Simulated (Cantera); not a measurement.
An adiabatic, constant-volume homogeneous reactor starts with C₂H₄ : O₂ : N₂ = 1 : 1.36 : 15 (molar parts), equivalence ratio 2.2, at 1775 K and 0.987 atm. Integrator tolerance rtol = 1e-08.

Model: GRI-Mech 3.0 (53 species, 325 reactions), integrated in Cantera. GRI-Mech 3.0 was tuned for natural gas; its chemistry of ethylene as a main component is partial and can be far from experiment.

What does this change do: 0.61 parts H2 added?


| quantity | before | after |
|---|---|---|
| time of steepest temperature rise | 22.8 µs | 19.7 µs |
| temperature at 4.00 s | 2588 K | 2561 K |
| equilibrium temperature | 2588 K | 2561 K |
| x(C₂H₄) at 4.00 s | <1e-12 (gas-phase equilibrium <1e-12) | <1e-12 (gas-phase equilibrium <1e-12) |
| x(O₂) at 4.00 s | 9.32e-6 (gas-phase equilibrium 9.32e-6) | 4.09e-6 (gas-phase equilibrium 4.09e-6) |
| x(HO₂) at 4.00 s | 5.98e-9 (gas-phase equilibrium 5.98e-9) | 3.05e-9 (gas-phase equilibrium 3.05e-9) |
| x(NO₂) at 4.00 s | 1.22e-9 (gas-phase equilibrium 1.22e-9) | 5.14e-10 (gas-phase equilibrium 5.14e-10) |
| x(CH₂O) at 4.00 s | 4.44e-9 (gas-phase equilibrium 4.44e-9) | 5.95e-9 (gas-phase equilibrium 5.95e-9) |

What does this change do: pressure from 0.987 atm to 1.58 atm?


```tsv
quantity	before	after
time of steepest temperature rise	22.8 µs	14.4 µs
temperature at 4.00 s	2588 K	2599 K
equilibrium temperature	2588 K	2599 K
x(C₂H₄) at 4.00 s	<1e-12 (gas-phase equilibrium <1e-12)	<1e-12 (gas-phase equilibrium <1e-12)
x(O₂) at 4.00 s	9.32e-6 (gas-phase equilibrium 9.32e-6)	6.44e-6 (gas-phase equilibrium 6.44e-6)
x(HO₂) at 4.00 s	5.98e-9 (gas-phase equilibrium 5.98e-9)	5.27e-9 (gas-phase equilibrium 5.27e-9)
x(NO₂) at 4.00 s	1.22e-9 (gas-phase equilibrium 1.22e-9)	1.08e-9 (gas-phase equilibrium 1.08e-9)
x(CH₂O) at 4.00 s	4.44e-9 (gas-phase equilibrium 4.44e-9)	7.20e-9 (gas-phase equilibrium 7.20e-9)
```

What does this change do: initial temperature 1775 to 1475 K?


| quantity | before | after |
|---|---|---|
| time of steepest temperature rise | 22.8 µs | 51.3 µs |
| temperature at 4.00 s | 2588 K | 2339 K |
| equilibrium temperature | 2588 K | 2339 K |
| x(C₂H₄) at 4.00 s | <1e-12 (gas-phase equilibrium <1e-12) | <1e-12 (gas-phase equilibrium <1e-12) |
| x(O₂) at 4.00 s | 9.32e-6 (gas-phase equilibrium 9.32e-6) | 6.71e-7 (gas-phase equilibrium 6.71e-7) |
| x(HO₂) at 4.00 s | 5.98e-9 (gas-phase equilibrium 5.98e-9) | 4.38e-10 (gas-phase equilibrium 4.38e-10) |
| x(NO₂) at 4.00 s | 1.22e-9 (gas-phase equilibrium 1.22e-9) | 7.64e-11 (gas-phase equilibrium 7.64e-11) |
| x(CH₂O) at 4.00 s | 4.44e-9 (gas-phase equilibrium 4.44e-9) | 5.00e-9 (gas-phase equilibrium 5.00e-9) |
